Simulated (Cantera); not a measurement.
An isothermal, constant-pressure homogeneous reactor starts with 2.42 % CH4, 96.9 % H2, 0.262 % CO2, 0.426 % N2, at 2650 K and 20.0 Torr.

Cantera simulation using GRI-Mech 3.0 (53 species, 325 reactions); the numbers are that mechanism's predictions, not measurements. GRI-Mech 3.0 stops at C3 and has no aromatics, soot or wall deposition, so with more carbon than oxygen in the feed, carbon stays in small species such as C2H2 where larger ones or solid carbon would form. Radical loss at walls, strong at low pressure, is not modelled.

x: mole fraction; the columns are a selection and need not sum to one.

```
t (s)        x CH4   x H2     x CO2       x O    x CH2O     x CH3
--------  --------  -----  --------  --------  --------  --------
5.00e-6     0.0239  0.968   0.00261  9.11e-10  1.47e-10  0.000298
3.34e-5     0.0227  0.966   0.00259   2.25e-9   3.01e-8   0.00149
0.000224    0.0161  0.949   0.00182   8.50e-8   3.34e-7   0.00594
0.00150    0.00170  0.929   2.11e-6   8.74e-7   1.16e-7   0.00154
0.0100    0.000120  0.902   4.90e-7   7.64e-7   6.93e-9  0.000181
0.0669           ?      ?  6.57e-12  4.80e-11  8.40e-11         ?
0.447      1.30e-6  0.735  2.93e-12  5.57e-11  3.53e-11   7.55e-6
2.99       1.29e-6  0.735  2.30e-12  4.41e-11  3.51e-11   7.51e-6
20.0       1.25e-6  0.735  1.98e-12  3.82e-11  3.51e-11   7.29e-6
```

**Question.** Some entries are withheld; supply them.

**Answer.** 
- 0.0669, x CH4: 3.82e-6
- 0.0669, x H2: 0.817
- 0.0669, x CH3: 1.33e-5
